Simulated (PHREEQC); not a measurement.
PHREEQC input (ion-association model, phreeqc.dat):

```
SOLUTION 1
  temp 20
  units mol/kgw
  pH 7 charge
END
SELECTED_OUTPUT 1
  -reset false
  -pH true
  -pe true
  -ionic_strength true
  -water true
  -totals K P Si
  -molalities H+ K+ H4SiO4 PO4-3 OH- O2 HPO4-2 H2PO4- H3PO4 KHPO4-
    H3SiO4- H2SiO4-2
  -equilibrium_phases Quartz
PRINT
  -reset false
USE solution 1
REACTION 1
  K3PO4 1
  0 0.00833 0.0167 0.025 0.0333 0.0417 0.05 0.0583 0.0667 0.075 0.0833 0.0917 0.1 moles
EQUILIBRIUM_PHASES 1
  Quartz 0 0.2
  O2(g) -0.68 10
END
```

Selected output (columns that matter, 10 of 13 rows; K3PO4 added (mol) added in front):

```
K3PO4 added (mol)	pH	mu	K	P	Si	m_H+	m_K+	m_PO4-3	m_OH-	m_HPO4-2	m_H3SiO4-	m_H2SiO4-2	Quartz
0	6.8761	1.3307e-07	0	0	8.8126e-05	1.3307e-07	0	0	5.1487e-08	0	8.1583e-08	2.987e-14	0.19991
0.00833	11.47	0.036926	0.024995	0.0083316	0.0039982	3.9097e-12	0.024843	0.0019067	0.0024246	0.0062732	0.0038216	8.945e-05	0.196
0.025	11.722	0.12288	0.075028	0.025009	0.0080277	2.3165e-12	0.074405	0.011843	0.0048236	0.012544	0.0075416	0.00040085	0.19198
0.0333	11.769	0.16815	0.099943	0.033314	0.0092775	2.1139e-12	0.09909	0.018026	0.0055482	0.014436	0.0086457	0.00054752	0.19073
0.0417	11.8	0.21479	0.12516	0.04172	0.010295	1.9886e-12	0.12408	0.024692	0.006132	0.01595	0.0095263	0.00068503	0.18971
0.0583	11.841	0.30846	0.175	0.058332	0.01186	1.8416e-12	0.1735	0.038603	0.0070217	0.018228	0.010851	0.0009286	0.18815
0.0667	11.856	0.35636	0.20022	0.066739	0.012506	1.7926e-12	0.19851	0.045887	0.0073858	0.019144	0.011386	0.0010402	0.1875
0.075	11.868	0.40391	0.22514	0.075046	0.013077	1.7535e-12	0.22323	0.053197	0.0077069	0.019943	0.011854	0.0011443	0.18693
0.0917	11.887	0.5001	0.27528	0.09176	0.014078	1.6928e-12	0.27299	0.068155	0.0082668	0.02131	0.012662	0.0013385	0.18593
0.1	11.895	0.5481	0.3002	0.10007	0.014518	1.6685e-12	0.29772	0.075685	0.0085126	0.021898	0.013013	0.0014287	0.18549
```
